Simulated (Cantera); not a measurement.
Predominance diagram of Mg at 1625 K against the partial pressures of O2 and F2 (log10, bar). Standard-state values (1 bar) from the NASA 1993 polynomials, evaluated with Cantera. Candidates: Mg(l), MgF2(l), MgO(s). Only these pure phases compete in this equilibrium. Not in the tables: oxide halides.

```
log p(F2) \ log p(O2)
        columns: -12, -11.3, -10.6, -9.9, -9.2, -8.5, -7.8, -7.1, -6.4, -5.6, -4.9, -4.2, -3.5, -2.8, -2.1, -1.4, -0.7, 0
      0  A A A A A A A A A A A A A A A A A A
   -2.1  A A A A A A A A A A A A A A A A A A
   -4.2  A A A A A A A A A A A A A A A A A A
   -6.3  A A A A A A A A A A A A A A A A A A
   -8.4  A A A A A A A A A A A A A A A A A A
  -10.5  A A A A A A A A A A A A A A A A A A
  -12.6  A A A A A A A A A A A A A A A A A A
  -14.7  A A A A A A A A A A A A A A A B B B
  -16.8  A A A A A A A A A B B B B B B B B B
  -18.9  A A A B B B B B B B B B B B B B B B
    -21  B B B B B B B B B B B B B B B B B B
```

A: MgF2(l); B: MgO(s).
